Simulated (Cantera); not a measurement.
A perfectly stirred reactor is fed with C2H6 : O2 : N2 = 1 : 5.93 : 54 (molar parts), equivalence ratio 0.59, at 100000 Pa; it is adiabatic with a 400 K inlet, and is followed from long to short residence time, starting on the burning branch (τ in s: 0.091, 0.031, 0.011, 0.0037, 0.0013, 0.00043, 0.00015, 5.1e-05, 1.8e-05).

Detailed kinetics in Cantera: GRI-Mech 3.0 (53 species, 325 reactions).

Question: What does this change do: inlet temperature 400 to 500 K?

Answer: 
```tsv
quantity	before	after
state	not burning at any residence time tried	not reached
x(C2H6) at τ = 91.0 ms	0.0164	2.83e-5
x(O2) at τ = 91.0 ms	0.0973	0.0408
x(HCN) at τ = 91.0 ms	<1e-12	4.22e-10
x(C2H) at τ = 91.0 ms	<1e-12	1.06e-11
x(H2) at τ = 91.0 ms	<1e-12	9.95e-5
x(C2H6) at τ = 1.30 ms	0.0164	0.0164
x(O2) at τ = 1.30 ms	0.0973	0.0973
x(HCN) at τ = 1.30 ms	<1e-12	<1e-12
x(C2H) at τ = 1.30 ms	<1e-12	<1e-12
x(H2) at τ = 1.30 ms	<1e-12	<1e-12
blow-out, bracketed by the residence times tried	not reached	burning at 91.0 ms, out at 31.0 ms
```
